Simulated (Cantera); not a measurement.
Cantera with NASA thermochemical tables; ideal gases at 1 bar, condensed phases pure. Values are per mole of reaction as written; species without (g) are pure solids or liquids, kept so even where they would boil at 1 bar. TiC: taken at fixed stoichiometry.

Problem. Between 300 and 1248 K, where is each reaction favourable under standard conditions?
- 2 TiCl2 + TiC = CCl4(g) + 3 Ti

Solution. 
- 2 TiCl2 + TiC = CCl4(g) + 3 Ti: ΔG° is 1058 kJ at 300 K and 879 kJ at 1248 K; it stays positive (K < 1). ΔH° is 1112 kJ and ΔS° 187 J/K at 1248 K.
